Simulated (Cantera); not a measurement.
Input (Python, Cantera) and output of one run.

```python
import numpy as np
import cantera as ct

gas_names = """
    C CN C2 CCN CNC C2N2 C3 C4 C4N2 C5 N N2 Si SiC SiC2 SiN Si2 Si2C Si2N Si3
""".split()
cond_names = """
    C(gr) Si(cr) Si(L) SiC(b) Si3N4(a)
""".split()


def load(file, names, dense=False):
    # The tables refer to 1 bar. Condensed volumes are neglected.
    table = {s.name: s for s in ct.Species.list_from_file(file)}
    out = []
    for n in names:
        d = dict(table[n].input_data)
        d["thermo"] = dict(d["thermo"], **{"reference-pressure": 1e5})
        if dense:
            d["equation-of-state"] = {"model": "constant-volume", "density": "1e6 g/cm^3"}
        out.append(ct.Species.from_dict(d))
    return out


gas = ct.Solution(thermo="ideal-gas", species=load("nasa_gas.yaml", gas_names))
cond = {s.name: ct.Solution(thermo="fixed-stoichiometry", species=[s], name=s.name)
        for s in load("nasa_condensed.yaml", cond_names, dense=True)}
atoms = {
    'Si3N4': {'Si': 3, 'N': 4},
    'C': {'C': 1},
    'N2': {'N': 2},
}
top_T = {'C(gr)': 4500, 'SiC(b)': 3050, 'Si3N4(a)': 2400}  # K; cautious upper limits of use, not melting points


def equilibrate(T, P, feed):
    n = {}
    for name, mol in feed.items():
        for a, k in atoms[name].items():
            n[a] = n.get(a, 0.0) + k * mol
    gas.TPX = T, P, n
    mass = sum(n.values()) * gas.mean_molecular_weight
    gas.equilibrate("TP")
    valid = [c for c in cond.values() if c.min_temp <= T <= top_T.get(c.name, c.max_temp)]
    mix = ct.Mixture([(gas, mass / gas.mean_molecular_weight)] + [(c, 0.0) for c in valid])
    mix.T, mix.P = T, P
    mix.equilibrate("TP", solver="vcs", rtol=1e-11, max_steps=5000)
    return mix


results = []
feed = {'Si3N4': 1, 'C': 0.015, 'N2': 0.027}  # mol
for P in [1, 5.6, 32, 180, 1000, 5600, 32000, 180000, 1000000]:
    for T in [2325, 2375, 2425, 2475, 2525, 2575, 2625, 2675, 2725, 2775]:
        mix = equilibrate(T, P, feed)
        results.append((T, P, feed, dict(zip(mix.species_names, mix.species_moles))))

for T, P, feed, n in results:
    print(f"{T:7g} {P:10.4g}  " + (" + ".join(c for c in cond_names if n.get(c, 0) > 1e-12) or "gas only"))
```

Result:

```
   2325          1  gas only
   2375          1  gas only
   2425          1  gas only
   2475          1  gas only
   2525          1  gas only
   2575          1  gas only
   2625          1  gas only
   2675          1  gas only
   2725          1  gas only
   2775          1  gas only
   2325        5.6  gas only
   2375        5.6  gas only
   2425        5.6  gas only
   2475        5.6  gas only
   2525        5.6  gas only
   2575        5.6  gas only
   2625        5.6  gas only
   2675        5.6  gas only
   2725        5.6  gas only
   2775        5.6  gas only
   2325         32  gas only
   2375         32  gas only
   2425         32  gas only
   2475         32  gas only
   2525         32  gas only
   2575         32  gas only
   2625         32  gas only
   2675         32  gas only
   2725         32  gas only
   2775         32  gas only
   2325        180  gas only
   2375        180  gas only
   2425        180  gas only
   2475        180  gas only
   2525        180  gas only
   2575        180  gas only
   2625        180  gas only
   2675        180  gas only
   2725        180  gas only
   2775        180  gas only
   2325       1000  Si(L)
   2375       1000  Si(L)
   2425       1000  Si(L)
   2475       1000  Si(L)
   2525       1000  gas only
   2575       1000  gas only
   2625       1000  gas only
   2675       1000  gas only
   2725       1000  gas only
   2775       1000  gas only
   2325       5600  Si(L) + SiC(b)
   2375       5600  Si(L) + SiC(b)
   2425       5600  Si(L) + SiC(b)
   2475       5600  Si(L)
   2525       5600  Si(L)
   2575       5600  Si(L)
   2625       5600  Si(L)
   2675       5600  Si(L)
   2725       5600  Si(L)
   2775       5600  Si(L)
   2325    3.2e+04  Si(L) + SiC(b)
   2375    3.2e+04  Si(L) + SiC(b)
   2425    3.2e+04  Si(L) + SiC(b)
   2475    3.2e+04  Si(L) + SiC(b)
   2525    3.2e+04  Si(L) + SiC(b)
   2575    3.2e+04  Si(L) + SiC(b)
   2625    3.2e+04  Si(L)
   2675    3.2e+04  Si(L)
   2725    3.2e+04  Si(L)
   2775    3.2e+04  Si(L)
   2325    1.8e+05  Si(L) + SiC(b)
   2375    1.8e+05  Si(L) + SiC(b)
   2425    1.8e+05  Si(L) + SiC(b)
   2475    1.8e+05  Si(L) + SiC(b)
   2525    1.8e+05  Si(L) + SiC(b)
   2575    1.8e+05  Si(L) + SiC(b)
   2625    1.8e+05  Si(L) + SiC(b)
   2675    1.8e+05  Si(L) + SiC(b)
   2725    1.8e+05  Si(L) + SiC(b)
   2775    1.8e+05  Si(L)
   2325      1e+06  SiC(b) + Si3N4(a)
   2375      1e+06  Si(L) + SiC(b)
   2425      1e+06  Si(L) + SiC(b)
   2475      1e+06  Si(L) + SiC(b)
   2525      1e+06  Si(L) + SiC(b)
   2575      1e+06  Si(L) + SiC(b)
   2625      1e+06  Si(L) + SiC(b)
   2675      1e+06  Si(L) + SiC(b)
   2725      1e+06  Si(L) + SiC(b)
   2775      1e+06  Si(L) + SiC(b)
```

Equilibrium computed with Cantera from the NASA thermochemical tables; the gas is ideal and each condensed phase is pure. Mutual solubility and eutectic melting of coexisting phases are not modelled.
